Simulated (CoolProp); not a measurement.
The fluid at 217.25 K and 19.2 MPa is throttled through a valve to 2.05 MPa with no heat exchange. The same conditions are run with several fluids, on thermodynamics alone (safety and materials aside).

Model: reference Helmholtz-energy equation of state of each fluid (tetrahydrofuran: Fiedler 2023; 1-butene: Lemmon 2005; methanol: de Reuck 1993; n-hexane: Thol 2019; R1336mzz(Z): McLinden 2020), in CoolProp.

Task: Rank tetrahydrofuran, 1-butene, methanol, n-hexane, R1336mzz(Z) by temperature change (K), highest first.

Result: tetrahydrofuran (+9.0), n-hexane (+8.8), 1-butene (+8.5), R1336mzz(Z) (+7.3), methanol (+6.7)

| fluid | final density (kg/m³) |
|---|---|
| tetrahydrofuran | 960 |
| 1-butene | 673 |
| methanol | 858 |
| n-hexane | 719 |
| R1336mzz(Z) | 1550 |
